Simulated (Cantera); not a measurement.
A closed system holds: 1 mol toluene, 0.12 mol NH3, 0.82 mol H2, equilibrated at 748.15 K and 10.0 Torr.

Equilibrium computed with Cantera from the NASA thermochemical tables; the gas is ideal and each condensed phase is pure. Candidate condensed phases: C, C6H6, C7H8, C8H18; 92 gas species. Rates play no part.

Base state: H2 0.948, CH4 0.0396, N2 0.0123 (mole fractions); condensed: C(graphite).

Task: What changes in the equilibrium state with this change: temperature from 748.15 K to 1223.15 K?

Result: 
```tsv
species	before	after
H2	0.948	0.988
N2	0.0123	0.0119
CH4	0.0396	0.000173
HCN	2.51e-9	1.04e-5
C(graphite), mol	6.81	7.00
```

Task: What changes in the equilibrium state with this change: toluene replaced by CO?

Result: 
```csv
species,before,after
H2,0.948,0.508
CO2,0,0.188
CO,0,0.154
H2O,0,0.100
CH4,0.0396,0.0114
N2,0.0123,0.0379
"C(graphite), mol",6.81,0.439
```
Further candidate phases: H2O.
